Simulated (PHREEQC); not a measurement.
Predominance of Fe at 10 °C: total Fe 2e-07 mol/kgw, in an inert sodium salt; pH is set by adding NaOH or an inert acid, and the ionic strength runs from 0.10 to 0.63 mol/kgw over the map. No CO2 enters from the air. The second axis is log10 of total S(6) in mol/kgw; Fe is present as Fe(3), under 0.21 atm of O2. Only these solids could form: Goethite, Jarosite-Na.  Each point names the form that holds most of the Fe.

Computed with PHREEQC (ion-association model, wateq4f.dat).

```
log total S(6) | pH from 1 to 13 in steps of 0.75
  -0.9 | 3  3  3  1  1  1  1  1  1  1  1  1  1  1  1  1  1
 -1.23 | 3  3  3  1  1  1  1  1  1  1  1  1  1  1  1  1  1
 -1.57 | 3  3  3  1  1  1  1  1  1  1  1  1  1  1  1  1  1
  -1.9 | 3  3  3  1  1  1  1  1  1  1  1  1  1  1  1  1  1
 -2.23 | 2  3  3  1  1  1  1  1  1  1  1  1  1  1  1  1  1
 -2.57 | 2  2  3  1  1  1  1  1  1  1  1  1  1  1  1  1  1
  -2.9 | 2  2  1  1  1  1  1  1  1  1  1  1  1  1  1  1  1
 -3.23 | 2  2  1  1  1  1  1  1  1  1  1  1  1  1  1  1  1
 -3.57 | 2  2  1  1  1  1  1  1  1  1  1  1  1  1  1  1  1
  -3.9 | 2  2  1  1  1  1  1  1  1  1  1  1  1  1  1  1  1
 -4.23 | 2  2  1  1  1  1  1  1  1  1  1  1  1  1  1  1  1
 -4.57 | 2  2  1  1  1  1  1  1  1  1  1  1  1  1  1  1  1
  -4.9 | 2  2  1  1  1  1  1  1  1  1  1  1  1  1  1  1  1
```

Key: 1 = Goethite (solid), 2 = Fe+3, 3 = FeSO4+.

Phases and species missing from the database can't appear, and slow reactions may keep a real system off this map. Away from 25 °C the constants follow the database's enthalpies or fits; those with neither stay at their 25 °C values.
